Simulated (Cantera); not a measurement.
Cantera with NASA thermochemical tables; ideal gases at 1 bar, condensed phases pure. Values are per mole of reaction as written; species without (g) are pure solids or liquids, kept so even where they would boil at 1 bar.

Q: Between 300 and 1873 K, where is each reaction favourable under standard conditions?
- 4 Li + H₂O₂(g) = 2 Li₂O + H₂(g)
- H₂O₂(g) + 2 Li(g) = 2 LiOH
- H₂O(g) + Li₂O = 2 OH(g) + 2 Li

A: 
- 4 Li + H₂O₂(g) = 2 Li₂O + H₂(g): ΔG° is -1018 kJ at 300 K and -771 kJ at 1873 K; it stays negative (K > 1). ΔH° is -918 kJ and ΔS° -78 J/K at 1873 K.
- H₂O₂(g) + 2 Li(g) = 2 LiOH: ΔG° is -1024 kJ at 300 K and -500 kJ at 1873 K; it stays negative (K > 1). ΔH° is -1020 kJ and ΔS° -278 J/K at 1873 K.
- H₂O(g) + Li₂O = 2 OH(g) + 2 Li: ΔG° is 860 kJ at 300 K and 516 kJ at 1873 K; it stays positive (K < 1). ΔH° is 856 kJ and ΔS° 181 J/K at 1873 K.
